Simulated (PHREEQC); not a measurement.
PHREEQC input (Pitzer model, pitzer.dat):

```
SOLUTION 1
  temp 10
  units mol/kgw
  pH 7 charge
  Cl 3.24
  K 0.54
  C(4) 0.11
  Na 2.81
END
```

Output:

```
Initial solution 1.

-----------------------------Solution composition------------------------------

	Elements           Molality       Moles

	C(4)              1.100e-01   1.100e-01
	Cl                3.240e+00   3.240e+00
	K                 5.400e-01   5.400e-01
	Na                2.810e+00   2.810e+00

----------------------------Description of solution----------------------------

                                       pH  =   7.586      Charge balance
                                       pe  =   4.000
    Specific Conductance (µS/cm,  10°C)  = 131656
                        Density (g/cm³)  =   1.12727
                               Volume (L)  =   1.07096
                        Activity of water  =   0.885
                 Ionic strength (mol/kgw)  =   3.352e+00
                       Mass of water (kg)  =   1.000e+00
                 Total alkalinity (eq/kg)  =   1.100e-01
                       Total CO2 (mol/kg)  =   1.100e-01
                       Temperature (°C)  =  10.00
                  Electrical balance (eq)  =   1.329e-14
 Percent error, 100*(Cat-|An|)/(Cat+|An|)  =   0.00
                               Iterations  =  15
                         Gamma iterations  =   5
                      Osmotic coefficient  =   1.01444
                         Density of water  =   0.99970
                                  Total H  = 1.111181e+02
                                  Total O  = 5.583407e+01

----------------------------Distribution of species----------------------------

                                                    MacInnes  MacInnes
                                MacInnes       Log       Log       Log    mole V
   Species          Molality    Activity  Molality  Activity     Gamma  cm³/mol

   OH-             2.143e-07   1.004e-07    -6.669    -6.998    -0.329      0.12
   H+              1.217e-08   2.592e-08    -7.915    -7.586     0.328      0.00
   H2O             5.551e+01   8.848e-01     1.744    -0.053     0.000     18.02
C(4)          1.100e-01
   HCO3-           1.057e-01   4.252e-02    -0.976    -1.371    -0.396     31.71
   CO2             2.143e-03   3.534e-03    -2.669    -2.452     0.217     33.66
   CO3-2           2.143e-03   5.209e-05    -2.669    -4.283    -1.614      3.63
Cl            3.240e+00
   Cl-             3.240e+00   1.781e+00     0.511     0.251    -0.260     18.96
K             5.400e-01
   K+              5.400e-01   3.318e-01    -0.268    -0.479    -0.212     10.66
Na            2.810e+00
   Na+             2.810e+00   2.357e+00     0.449     0.372    -0.076      0.01

------------------------------Saturation indices-------------------------------

  Phase               SI** log IAP   log K(283 K,   1 atm)

  CO2(g)           -1.18     -2.45   -1.27  CO2
  H2O(g)           -1.96     -0.05    1.91  H2O
  Halite           -0.92      0.62    1.54  NaCl
  Kalicinite       -2.41    -12.35   -9.94  KHCO3
  Nahcolite        -0.76    -11.50  -10.74  NaHCO3
  Natron           -3.25     -4.07   -0.82  Na2CO3:10H2O
  Sylvite          -0.94     -0.23    0.71  KCl
  Trona            -3.76    -15.14  -11.38  Na3H(CO3)2:2H2O

**For a gas, SI = log10(fugacity). Fugacity = pressure * phi / 1 atm.
  For ideal gases, phi = 1.
```

Precipitation was switched off in this run. In brines, pH and single-ion activities rest on the MacInnes convention. Constants without temperature data keep their 25 °C values here. Rows of some solids may be left out of the saturation table. The pe isn't typed and stays at its default of 4, so the indices of metals, sulfur and redox gases mean little. Solids whose constants lack an enthalpy keep their 25 °C log K in the table.
